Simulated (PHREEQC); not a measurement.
PHREEQC input (ion-association model, wateq4f.dat):

```
SOLUTION 1
  temp 20
  units mol/kgw
  pH 7 charge
  Cl 0.123
  Fe(3) 0.041
  S(6) 0.0029
END
```

Output (species under 1e-08 mol/kgw left out):

```
Initial solution 1.

-----------------------------Solution composition------------------------------

	Elements           Molality       Moles

	Cl                1.230e-01   1.230e-01
	Fe(3)             4.100e-02   4.100e-02
	S(6)              2.900e-03   2.900e-03

----------------------------Description of solution----------------------------

                                       pH  =   1.947      Charge balance
                                       pe  =   4.000
                        Activity of water  =   0.997
                 Ionic strength (mol/kgw)  =   1.843e-01
                       Mass of water (kg)  =   1.000e+00
                 Total alkalinity (eq/kg)  =  -8.780e-02
                       Temperature (°C)  =  20.00
                  Electrical balance (eq)  =   3.234e-13
 Percent error, 100*(Cat-|An|)/(Cat+|An|)  =   0.00
                               Iterations  =  12
                                  Total H  = 1.110354e+02
                                  Total O  = 5.552639e+01

----------------------------Distribution of species----------------------------

                                               Log       Log       Log    mole V
   Species          Molality    Activity  Molality  Activity     Gamma  cm³/mol

   H+              1.410e-02   1.131e-02    -1.851    -1.947    -0.096      0.00
   H2O             5.551e+01   9.973e-01     1.744    -0.001     0.000     18.05
Cl            1.230e-01
   Cl-             1.057e-01   7.607e-02    -0.976    -1.119    -0.143     (0)
   FeCl+2          1.302e-02   4.026e-03    -1.885    -2.395    -0.510     (0)
   FeCl2+          2.138e-03   1.607e-03    -2.670    -2.794    -0.124     (0)
   FeCl3           1.172e-05   1.223e-05    -4.931    -4.913     0.018     (0)
Fe(3)         4.100e-02
   Fe+3            1.500e-02   2.059e-03    -1.824    -2.686    -0.862     (0)
   FeCl+2          1.302e-02   4.026e-03    -1.885    -2.395    -0.510     (0)
   FeOH+2          2.812e-03   8.694e-04    -2.551    -3.061    -0.510     (0)
   Fe2(OH)2+4      2.414e-03   2.510e-05    -2.617    -4.600    -1.983     (0)
   FeSO4+          2.328e-03   1.736e-03    -2.633    -2.761    -0.127     (0)
   FeCl2+          2.138e-03   1.607e-03    -2.670    -2.794    -0.124     (0)
   Fe3(OH)4+5      2.203e-04   1.755e-07    -3.657    -6.756    -3.099     (0)
   FeHSO4+2        1.655e-04   5.285e-05    -3.781    -4.277    -0.496     (0)
   Fe(OH)2+        2.782e-05   2.094e-05    -4.556    -4.679    -0.123     (0)
   FeCl3           1.172e-05   1.223e-05    -4.931    -4.913     0.018     (0)
   Fe(SO4)2-       4.259e-06   3.202e-06    -5.371    -5.495    -0.124     (0)
S(6)          2.900e-03
   FeSO4+          2.328e-03   1.736e-03    -2.633    -2.761    -0.127     (0)
   SO4-2           2.830e-04   8.602e-05    -3.548    -4.065    -0.517     (0)
   FeHSO4+2        1.655e-04   5.285e-05    -3.781    -4.277    -0.496     (0)
   HSO4-           1.154e-04   8.498e-05    -3.938    -4.071    -0.133     (0)
   Fe(SO4)2-       4.259e-06   3.202e-06    -5.371    -5.495    -0.124     (0)

------------------------------Saturation indices-------------------------------

  Phase               SI** log IAP   log K(293 K,   1 atm)

  Fe(OH)2.7Cl.3     5.27      2.23   -3.04  Fe(OH)2.7Cl0.3
  Fe(OH)3(a)       -1.74      3.15    4.89  Fe(OH)3
  Goethite          3.97      3.15   -0.82  FeOOH
  H2(g)           -11.89    -15.02   -3.13  H2
  H2O(g)           -1.64     -0.00    1.64  H2O
  Hematite          9.93      6.30   -3.62  Fe2O3
  JarositeH        -1.76     -6.46   -4.70  (H3O)Fe3(SO4)2(OH)6
  Maghemite        -0.08      6.30    6.39  Fe2O3
  O2(g)           -61.13    -63.98   -2.85  O2

**For a gas, SI = log10(fugacity). Fugacity = pressure * phi / 1 atm.
  For ideal gases, phi = 1.
```

This is a speciation only: nothing precipitates in the calculation. Examples of supersaturated solids here: Hematite (slow to form), Goethite (slow to form). Others may be too. Complexes and solids missing from the database can't appear. Rows of some solids may be left out of the saturation table. The pe isn't typed and stays at its default of 4, so the indices of metals, sulfur and redox gases mean little.
